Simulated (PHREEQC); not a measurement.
Part of a PHREEQC output (ion-association model, phreeqc.dat) (species under 1e-09 mol/kgw left out):

```
Initial solution 1.

-----------------------------Solution composition------------------------------

	Elements           Molality       Moles

	Cl                4.500e-03   4.500e-03
	Cu(2)             5.400e-01   5.400e-01
	N(5)              1.080e+00   1.080e+00
	Na                4.500e-03   4.500e-03

----------------------------Description of solution----------------------------

                                       pH  =   3.826      Charge balance
                                       pe  =   4.000
    Specific Conductance (µS/cm,  40°C)  = 83771
                        Density (g/cm³)  =   1.07056
                               Volume (L)  =   1.02894
                        Activity of water  =   0.972
                 Ionic strength (mol/kgw)  =   1.621e+00
                       Mass of water (kg)  =   1.000e+00
                 Total alkalinity (eq/kg)  =   6.461e-14
                       Temperature (°C)  =  40.00
                  Electrical balance (eq)  =   3.324e-13
 Percent error, 100*(Cat-|An|)/(Cat+|An|)  =   0.00
                               Iterations  =   9
                                  Total H  = 1.110128e+02
                                  Total O  = 5.874642e+01

----------------------------Distribution of species----------------------------

                                               Log       Log       Log    mole V
   Species          Molality    Activity  Molality  Activity     Gamma  cm³/mol

   H+              2.056e-04   1.492e-04    -3.687    -3.826    -0.139      0.00
   H2O             5.551e+01   9.723e-01     1.744    -0.012     0.000     18.16
Cl            4.500e-03
   Cl-             2.949e-03   1.712e-03    -2.530    -2.767    -0.236     19.48
   CuCl+           1.549e-03   8.742e-04    -2.810    -3.058    -0.248      0.60
   CuCl2           6.457e-07   9.380e-07    -6.190    -6.028     0.162     45.31
Cu(2)         5.400e-01
   Cu+2            5.382e-01   9.428e-02    -0.269    -1.026    -0.757    -24.79
   CuCl+           1.549e-03   8.742e-04    -2.810    -3.058    -0.248      0.60
   Cu2(OH)2+2      9.732e-05   6.818e-05    -4.012    -4.166    -0.155     (0)
   CuOH+           1.089e-05   6.143e-06    -4.963    -5.212    -0.248     (0)
   CuCl2           6.457e-07   9.380e-07    -6.190    -6.028     0.162     45.31
   Cu(OH)2         5.757e-08   8.363e-08    -7.240    -7.078     0.162     (0)
N(5)          1.080e+00
   NO3-            1.080e+00   5.479e-01     0.033    -0.261    -0.295     31.83
Na            4.500e-03
   Na+             4.500e-03   3.473e-03    -2.347    -2.459    -0.112      0.46

------------------------------Saturation indices-------------------------------

  Phase               SI** log IAP   log K(313 K,   1 atm)

  H2(g)           -15.74    -18.86   -3.13  H2
  H2O(g)           -1.15     -0.01    1.14  H2O
  Halite           -6.81     -5.23    1.58  NaCl
  O2(g)           -47.08    -50.07   -2.98  O2

**For a gas, SI = log10(fugacity). Fugacity = pressure * phi / 1 atm.
  For ideal gases, phi = 1.
```

**Question.** What share of the Cl does its main species hold, and what mean charge does dissolved Cl carry?

**Answer.** Cl- holds 66 % of the Cl; over all its species the charge per Cl is -0.31.

This is a speciation only: nothing precipitates in the calculation. The ionic strength is past about 0.7 mol/kgw, beyond the range of this activity model, so the values are rough. Away from 25 °C the constants follow the database's enthalpies or fits; those with neither stay at their 25 °C values. Rows of some solids may be left out of the saturation table. The pe isn't typed and stays at its default of 4, so the indices of metals, sulfur and redox gases mean little. Solids whose constants lack an enthalpy keep their 25 °C log K in the table.
